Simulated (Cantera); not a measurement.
A perfectly stirred reactor is fed with 2.49 % C2H6, 1.91 % O2, 95.6 % N2, at 9.20 bar; it is held at 923 K, and followed from long to short residence time.

Cantera simulation using GRI-Mech 3.0 (53 species, 325 reactions); the numbers are that mechanism's predictions, not measurements. The temperature is held fixed by assumption; the heat of reaction is taken as removed at once.

Problem. Predict: x(C2H6) at τ = 6.90 s; x(O2) at τ = 6.90 s; x(HO2) at τ = 6.90 s; x(CO2) at τ = 6.90 s; x(C2H6) at τ = 67.0 ms; x(O2) at τ = 67.0 ms; x(HO2) at τ = 67.0 ms.

Solution. 
| Quantity | Value |
|---|---|
| x(C2H6) at τ = 6.90 s | 0.00679 |
| x(O2) at τ = 6.90 s | 9.10e-5 |
| x(HO2) at τ = 6.90 s | 1.71e-6 |
| x(CO2) at τ = 6.90 s | 0.00469 |
| x(C2H6) at τ = 67.0 ms | 0.0249 |
| x(O2) at τ = 67.0 ms | 0.0191 |
| x(HO2) at τ = 67.0 ms | 9.18e-8 |
